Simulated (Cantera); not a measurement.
Reactions in the system Cr-N-O

Cantera with NASA thermochemical tables; ideal gases at 1 bar, condensed phases pure. Values are per mole of reaction as written; species without (g) are pure solids or liquids, kept so even where they would boil at 1 bar.

3 NO2(g) + 8 Cr2O3 = 3 Cr2N + 10 CrO3(g)

```csv
T (K),ΔH° (kJ),ΔS° (J/K),ΔG° (kJ),log10 K
1225,5544.3,1280.2,3976.1,-169.54
1275,5538.9,1275.8,3912.2,-160.27
1325,5533.5,1271.7,3848.6,-151.72
1375,5528.1,1267.7,3785.1,-143.79
1425,5522.8,1263.9,3721.8,-136.42
1475,5517.5,1260.2,3658.7,-129.56
1525,5512.3,1256.8,3595.8,-123.16
```

Cr2O3 + 2 CrN = 2 Cr2N + O3(g)

```csv
T (K),ΔH° (kJ),ΔS° (J/K),ΔG° (kJ),log10 K
1225,1253.9,197.0,1012.6,-43.18
1275,1254.5,197.5,1002.7,-41.08
1325,1255.2,198.0,992.8,-39.14
1375,1256.0,198.6,982.9,-37.34
1425,1256.9,199.2,973.0,-35.66
1475,1257.9,199.9,963.0,-34.10
1525,1259.0,200.6,953.0,-32.64
```

Cr2N + 2 NO(g) = 2 CrN + NO2(g)

```json
[
 {"T (K)": "1225", "ΔH° (kJ)": "-254.5", "ΔS° (J/K)": "-165.6", "ΔG° (kJ)": "-51.6", "log10 K": "2.20"},
 {"T (K)": "1275", "ΔH° (kJ)": "-254.7", "ΔS° (J/K)": "-165.7", "ΔG° (kJ)": "-43.3", "log10 K": "1.78"},
 {"T (K)": "1325", "ΔH° (kJ)": "-254.9", "ΔS° (J/K)": "-165.9", "ΔG° (kJ)": "-35.1", "log10 K": "1.38"},
 {"T (K)": "1375", "ΔH° (kJ)": "-255.1", "ΔS° (J/K)": "-166.1", "ΔG° (kJ)": "-26.8", "log10 K": "1.02"},
 {"T (K)": "1425", "ΔH° (kJ)": "-255.4", "ΔS° (J/K)": "-166.2", "ΔG° (kJ)": "-18.4", "log10 K": "0.68"},
 {"T (K)": "1475", "ΔH° (kJ)": "-255.7", "ΔS° (J/K)": "-166.5", "ΔG° (kJ)": "-10.1", "log10 K": "0.36"},
 {"T (K)": "1525", "ΔH° (kJ)": "-256.0", "ΔS° (J/K)": "-166.7", "ΔG° (kJ)": "-1.8", "log10 K": "0.06"}
]
```

2 O(g) + Cr2N = 2 Cr + NO2(g)

| T (K) | ΔH° (kJ) | ΔS° (J/K) | ΔG° (kJ) | log10 K |
|---|---|---|---|---|
| 1225 | -356.0 | -128.4 | -198.7 | 8.47 |
| 1275 | -356.6 | -128.8 | -192.3 | 7.88 |
| 1325 | -357.2 | -129.3 | -185.9 | 7.33 |
| 1375 | -357.7 | -129.7 | -179.4 | 6.81 |
| 1425 | -358.1 | -130.0 | -172.9 | 6.34 |
| 1475 | -358.6 | -130.3 | -166.4 | 5.89 |
| 1525 | -358.9 | -130.5 | -159.9 | 5.48 |
